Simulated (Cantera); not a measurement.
Cantera with NASA thermochemical tables; ideal gases at 1 bar, condensed phases pure. Values are per mole of reaction as written; species without (g) are pure solids or liquids, kept so even where they would boil at 1 bar.

### Question
Between 1623 and 2298 K, where is each reaction favourable under standard conditions?
- 3 HBO2(g) ⇌ 3 B + 3 H(g) + 2 O3(g)

### Answer
- 3 HBO2(g) ⇌ 3 B + 3 H(g) + 2 O3(g): ΔG° is 2348 kJ at 1623 K and 2202 kJ at 2298 K; it stays positive (K < 1). ΔH° is 2723 kJ and ΔS° 227 J/K at 2298 K.
